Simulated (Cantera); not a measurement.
Predominance diagram of Cu at 1525 K against the partial pressures of O2 and H2O (log10, bar). Standard-state values (1 bar) from the NASA 1993 polynomials, evaluated with Cantera. Candidates: Cu(l), Cu2O(l). Only these pure phases compete in this equilibrium. 

```
log p(H2O) \ log p(O2)
        columns: -21, -20, -18.9, -17.8, -16.8, -15.8, -14.7, -13.6, -12.6, -11.5, -10.5, -9.4, -8.4, -7.4, -6.3, -5.2, -4.2, -3.1, -2.1, -1.1, 0
      0  A A A A A A A A B B B B B B B B B C C C C
   -1.1  A A A A A A B B B B B B B B B B B C C C C
   -2.2  A A A A B B B B B B B B B B B B B C C C C
   -3.3  A A B B B B B B B B B B B B B B B C C C C
   -4.4  B B B B B B B B B B B B B B B B B C C C C
   -5.6  B B B B B B B B B B B B B B B B B C C C C
   -6.7  B B B B B B B B B B B B B B B B B C C C C
   -7.8  B B B B B B B B B B B B B B B B B C C C C
   -8.9  B B B B B B B B B B B B B B B B B C C C C
    -10  B B B B B B B B B B B B B B B B B C C C C
```

A: out of reach (another gas would pass 10 bar, or a non-metal would condense); B: Cu(l); C: Cu2O(l).
